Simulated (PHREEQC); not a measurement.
Part of a PHREEQC output (ion-association model, phreeqc.dat) (species under 1e-09 mol/kgw left out):

```
Initial solution 1.

-----------------------------Solution composition------------------------------

	Elements           Molality       Moles

	Ca                4.350e-05   4.350e-05
	Cl                1.601e-01   1.601e-01
	Cu(2)             6.800e-03   6.800e-03
	Na                3.600e-03   3.600e-03
	S(6)              8.600e-03   8.600e-03

----------------------------Description of solution----------------------------

                                       pH  =   0.922      Charge balance
                                       pe  =   4.000
    Specific Conductance (µS/cm,  75°C)  = 121834
                        Density (g/cm³)  =   0.97889
                               Volume (L)  =   1.02890
                        Activity of water  =   0.994
                 Ionic strength (mol/kgw)  =   1.691e-01
                       Mass of water (kg)  =   1.000e+00
                 Total alkalinity (eq/kg)  =  -1.600e-01
                       Temperature (°C)  =  75.00
                  Electrical balance (eq)  =   2.844e-12
 Percent error, 100*(Cat-|An|)/(Cat+|An|)  =   0.00
                               Iterations  =   9
                                  Total H  = 1.111724e+02
                                  Total O  = 5.554062e+01

----------------------------Distribution of species----------------------------

                                               Log       Log       Log    mole V
   Species          Molality    Activity  Molality  Activity     Gamma  cm³/mol

   H+              1.520e-01   1.198e-01    -0.818    -0.922    -0.103      0.00
   H2O             5.551e+01   9.944e-01     1.744    -0.002     0.000     18.48
Ca            4.350e-05
   Ca+2            4.185e-05   1.263e-05    -4.378    -4.899    -0.520    -17.40
   CaHSO4+         1.222e-06   8.936e-07    -5.913    -6.049    -0.136     (0)
   CaSO4           4.232e-07   4.400e-07    -6.373    -6.357     0.017      8.59
Cl            1.601e-01
   Cl-             1.563e-01   1.103e-01    -0.806    -0.958    -0.152     18.12
   CuCl+           3.369e-03   2.389e-03    -2.472    -2.622    -0.149     -6.15
   CuCl2           2.161e-04   2.247e-04    -3.665    -3.648     0.017     64.77
   CuCl3-          2.648e-07   1.877e-07    -6.577    -6.726    -0.149     (0)
Cu(2)         6.800e-03
   CuCl+           3.369e-03   2.389e-03    -2.472    -2.622    -0.149     -6.15
   Cu+2            3.177e-03   9.891e-04    -2.498    -3.005    -0.507    -26.82
   CuCl2           2.161e-04   2.247e-04    -3.665    -3.648     0.017     64.77
   CuSO4           3.711e-05   3.858e-05    -4.431    -4.414     0.017     16.71
   CuCl3-          2.648e-07   1.877e-07    -6.577    -6.726    -0.149     (0)
Na            3.600e-03
   Na+             3.597e-03   2.639e-03    -2.444    -2.578    -0.134      0.47
   NaSO4-          3.348e-06   2.467e-06    -5.475    -5.608    -0.133     13.81
S(6)          8.600e-03
   HSO4-           8.048e-03   5.886e-03    -2.094    -2.230    -0.136     41.88
   SO4-2           5.102e-04   1.421e-04    -3.292    -3.847    -0.555     17.65
   CuSO4           3.711e-05   3.858e-05    -4.431    -4.414     0.017     16.71
   NaSO4-          3.348e-06   2.467e-06    -5.475    -5.608    -0.133     13.81
   CaHSO4+         1.222e-06   8.936e-07    -5.913    -6.049    -0.136     (0)
   CaSO4           4.232e-07   4.400e-07    -6.373    -6.357     0.017      8.59

------------------------------Saturation indices-------------------------------

  Phase               SI** log IAP   log K(348 K,   1 atm)

  Gypsum           -4.03     -8.75   -4.72  CaSO4:2H2O
  H2(g)           -10.05    -13.18   -3.13  H2
  H2O(g)           -0.43     -0.00    0.42  H2O
  Halite           -5.14     -3.54    1.60  NaCl
  O2(g)           -49.11    -52.21   -3.10  O2

**For a gas, SI = log10(fugacity). Fugacity = pressure * phi / 1 atm.
  For ideal gases, phi = 1.
```

Question: What share of the Cl does its main species hold, and what mean charge does dissolved Cl carry?

Answer: Cl- holds 98 % of the Cl; over all its species the charge per Cl is -0.96.

This is a speciation only: nothing precipitates in the calculation. Complexes and solids missing from the database can't appear. At this temperature some constants are extrapolated from 25 °C, and those without enthalpy data are left unchanged. Rows of some solids may be left out of the saturation table. The pe isn't typed and stays at its default of 4, so the indices of metals, sulfur and redox gases mean little. Solids whose constants lack an enthalpy keep their 25 °C log K in the table.
